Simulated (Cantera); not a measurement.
Cantera with NASA thermochemical tables; ideal gases at 1 bar, condensed phases pure. Values are per mole of reaction as written; species without (g) are pure solids or liquids, kept so even where they would boil at 1 bar.

**Question.** Between 423 and 923 K, where is each reaction favourable under standard conditions?
- 7 TiOCl2(g) + 2 TiCl3(g) → Ti4O7 + 5 TiCl4(g)
- O3(g) + 3 Ti → 3 TiO(g)
- 4 TiCl3 + Ti2O3 + 3 O(g) → 6 TiOCl2(g)

**Answer.** 
- 7 TiOCl2(g) + 2 TiCl3(g) → Ti4O7 + 5 TiCl4(g): ΔG° is -1940 kJ at 423 K and -1510 kJ at 923 K; it stays negative (K > 1). ΔH° is -2280 kJ and ΔS° -834 J/K at 923 K.
- O3(g) + 3 Ti → 3 TiO(g): ΔG° is -134 kJ at 423 K and -310 kJ at 923 K; it stays negative (K > 1). ΔH° is 4 kJ and ΔS° 340 J/K at 923 K.
- 4 TiCl3 + Ti2O3 + 3 O(g) → 6 TiOCl2(g): ΔG° is 49 kJ at 423 K and -303 kJ at 923 K; it changes sign between 473 and 523 K. ΔH° is 303 kJ and ΔS° 657 J/K at 923 K.
